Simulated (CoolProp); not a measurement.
A single-stage vapour-compression cycle with R1123: evaporating at 235.15 K (dew point), condensing at 272.15 K (bubble point), superheat 5 K, subcooling 2 K, compressor efficiency 0.6, no pressure losses. Each further row changes one setting.

The numbers come from the reference Helmholtz-energy equation of state, Akasaka 2020 in CoolProp.

```json
[
 {"case": "as stated", "cooling COP": "3.18", "pressure ratio": "3.59", "discharge temperature (K)": "311.2", "refrigerating effect (kJ/kg)": "163", "volumetric capacity (kJ/m³)": "2120"},
 {"case": "evaporating temperature 240.15 K", "cooling COP": "3.84", "pressure ratio": "2.94", "discharge temperature (K)": "305.6", "refrigerating effect (kJ/kg)": "166", "volumetric capacity (kJ/m³)": "2600"},
 {"case": "condensing temperature 267.15 K", "cooling COP": "3.79", "pressure ratio": "3.09", "discharge temperature (K)": "302.7", "refrigerating effect (kJ/kg)": "170", "volumetric capacity (kJ/m³)": "2210"},
 {"case": "subcooling 7 K", "cooling COP": "3.33", "pressure ratio": "3.59", "discharge temperature (K)": "311.2", "refrigerating effect (kJ/kg)": "170", "volumetric capacity (kJ/m³)": "2210"},
 {"case": "superheat 15 K", "cooling COP": "3.17", "pressure ratio": "3.59", "discharge temperature (K)": "322.4", "refrigerating effect (kJ/kg)": "171", "volumetric capacity (kJ/m³)": "2110"},
 {"case": "compressor efficiency 0.5", "cooling COP": "2.65", "pressure ratio": "3.59", "discharge temperature (K)": "321.8", "refrigerating effect (kJ/kg)": "163", "volumetric capacity (kJ/m³)": "2120"}
]
```
